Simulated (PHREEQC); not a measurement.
Part of a PHREEQC output (ion-association model, wateq4f.dat) (species under 1e-09 mol/kgw left out):

```
Initial solution 1.

-----------------------------Solution composition------------------------------

	Elements           Molality       Moles

	Cl                5.830e-05   5.830e-05
	Cu(2)             3.800e-03   3.800e-03
	N(5)              7.600e-03   7.600e-03
	Na                2.200e-04   2.200e-04
	S(6)              1.100e-04   1.100e-04

----------------------------Description of solution----------------------------

                                       pH  =   4.272      Charge balance
                                       pe  =   4.000
                        Activity of water  =   1.000
                 Ionic strength (mol/kgw)  =   1.168e-02
                       Mass of water (kg)  =   1.000e+00
                 Total alkalinity (eq/kg)  =  -5.830e-05
                       Temperature (°C)  =  25.00
                  Electrical balance (eq)  =   4.104e-11
 Percent error, 100*(Cat-|An|)/(Cat+|An|)  =   0.00
                               Iterations  =   9
                                  Total H  = 1.110125e+02
                                  Total O  = 5.552946e+01

----------------------------Distribution of species----------------------------

                                               Log       Log       Log    mole V
   Species          Molality    Activity  Molality  Activity     Gamma  cm³/mol

   H+              5.884e-05   5.344e-05    -4.230    -4.272    -0.042      0.00
   H2O             5.551e+01   9.998e-01     1.744    -0.000     0.000     18.07
Cl            5.830e-05
   Cl-             5.791e-05   5.175e-05    -4.237    -4.286    -0.049     (0)
   CuCl+           3.864e-07   3.457e-07    -6.413    -6.461    -0.048     (0)
Cu(2)         3.800e-03
   Cu+2            3.772e-03   2.482e-03    -2.423    -2.605    -0.182     (0)
   CuSO4           2.708e-05   2.715e-05    -4.567    -4.566     0.001     (0)
   CuOH+           5.189e-07   4.643e-07    -6.285    -6.333    -0.048     (0)
   CuCl+           3.864e-07   3.457e-07    -6.413    -6.461    -0.048     (0)
   Cu2(OH)2+2      1.467e-07   9.434e-08    -6.834    -7.025    -0.192     (0)
   Cu(OH)2         1.810e-08   1.815e-08    -7.742    -7.741     0.001     (0)
N(5)          7.600e-03
   NO3-            7.600e-03   6.776e-03    -2.119    -2.169    -0.050     (0)
Na            2.200e-04
   Na+             2.199e-04   1.972e-04    -3.658    -3.705    -0.047     (0)
   NaSO4-          5.891e-08   5.296e-08    -7.230    -7.276    -0.046     (0)
S(6)          1.100e-04
   SO4-2           8.255e-05   5.358e-05    -4.083    -4.271    -0.188     (0)
   CuSO4           2.708e-05   2.715e-05    -4.567    -4.566     0.001     (0)
   HSO4-           3.106e-07   2.784e-07    -6.508    -6.555    -0.048     (0)
   NaSO4-          5.891e-08   5.296e-08    -7.230    -7.276    -0.046     (0)

------------------------------Saturation indices-------------------------------

  Phase               SI** log IAP   log K(298 K,   1 atm)

  Antlerite        -3.29      5.00    8.29  Cu3(OH)4SO4
  Atacamite        -4.02      3.32    7.34  Cu2(OH)3Cl
  Brochantite      -4.40     10.94   15.34  Cu4(OH)6SO4
  Chalcanthite     -4.24     -6.88   -2.64  CuSO4:5H2O
  Cu(OH)2          -2.70      5.94    8.64  Cu(OH)2
  Cu2(OH)3NO3      -3.80      5.44    9.24  Cu2(OH)3NO3
  CuOCuSO4        -12.47     -0.94   11.53  CuO:CuSO4
  CuSO4            -9.89     -6.88    3.01  CuSO4
  H2(g)           -16.54    -19.69   -3.15  H2
  H2O(g)           -1.51     -0.00    1.51  H2O
  Halite           -9.57     -7.99    1.58  NaCl
  Langite          -5.85     10.94   16.79  Cu4(OH)6SO4:H2O
  Melanothallite  -14.91    -11.18    3.73  CuCl2
  Mirabilite      -10.57    -11.68   -1.11  Na2SO4:10H2O
  O2(g)           -50.10    -52.99   -2.89  O2
  Tenorite         -1.68      5.94    7.62  CuO
  Thenardite      -11.50    -11.68   -0.18  Na2SO4

**For a gas, SI = log10(fugacity). Fugacity = pressure * phi / 1 atm.
  For ideal gases, phi = 1.
```

Q: What share of the S does its main species hold, and what mean charge does dissolved S carry?

A: SO4-2 holds 75 % of the S; over all its species the charge per S is -1.50.

Precipitation was switched off in this run. Rows of some solids may be left out of the saturation table. The pe isn't typed and stays at its default of 4, so the indices of metals, sulfur and redox gases mean little.
